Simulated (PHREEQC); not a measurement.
Part of a PHREEQC output (ion-association model, wateq4f.dat) (species under 1e-09 mol/kgw left out):

```
Initial solution 1.

-----------------------------Solution composition------------------------------

	Elements           Molality       Moles

	C(4)              4.200e-05   4.200e-05
	K                 2.030e-01   2.030e-01
	P                 1.100e-02   1.100e-02

----------------------------Description of solution----------------------------

                                       pH  =  13.075      Charge balance
                                       pe  =   4.000
                        Activity of water  =   0.993
                 Ionic strength (mol/kgw)  =   2.351e-01
                       Mass of water (kg)  =   1.000e+00
                 Total alkalinity (eq/kg)  =   1.920e-01
                       Total CO2 (mol/kg)  =   4.200e-05
                       Temperature (°C)  =  25.00
                  Electrical balance (eq)  =   1.321e-13
 Percent error, 100*(Cat-|An|)/(Cat+|An|)  =   0.00
                               Iterations  =  12
                                  Total H  = 1.111832e+02
                                  Total O  = 5.572071e+01

----------------------------Distribution of species----------------------------

                                               Log       Log       Log    mole V
   Species          Molality    Activity  Molality  Activity     Gamma  cm³/mol

   OH-             1.704e-01   1.182e-01    -0.769    -0.927    -0.159     (0)
   H2O             5.551e+01   9.935e-01     1.744    -0.003     0.000     18.07
C(4)          4.200e-05
   CO3-2           4.197e-05   1.234e-05    -4.377    -4.909    -0.532     (0)
   HCO3-           3.006e-08   2.213e-08    -7.522    -7.655    -0.133     (0)
K             2.030e-01
   K+              2.030e-01   1.420e-01    -0.693    -0.848    -0.155     (0)
   KHPO4-          4.272e-05   3.145e-05    -4.369    -4.502    -0.133     (0)
P             1.100e-02
   PO4-3           1.055e-02   6.088e-04    -1.977    -3.216    -1.239     (0)
   HPO4-2          4.038e-04   1.136e-04    -3.394    -3.945    -0.551     (0)
   KHPO4-          4.272e-05   3.145e-05    -4.369    -4.502    -0.133     (0)

------------------------------Saturation indices-------------------------------

  Phase               SI** log IAP   log K(298 K,   1 atm)

  CO2(g)          -12.91    -14.38   -1.47  CO2
  H2(g)           -34.15    -37.30   -3.15  H2
  H2O(g)           -1.51     -0.00    1.51  H2O
  O2(g)           -14.89    -17.79   -2.89  O2

**For a gas, SI = log10(fugacity). Fugacity = pressure * phi / 1 atm.
  For ideal gases, phi = 1.
```

### Question
What share of the P does its main species hold, and what mean charge does dissolved P carry?

### Answer
PO4-3 holds 96 % of the P; over all its species the charge per P is -2.96.

No solid was allowed to form. Species that the database lacks are ignored. H3PO4, which wateq4f.dat lacks, is added to it with the constant of phreeqc.dat. Rows of some solids may be left out of the saturation table. The pe isn't typed and stays at its default of 4, so the indices of metals, sulfur and redox gases mean little.
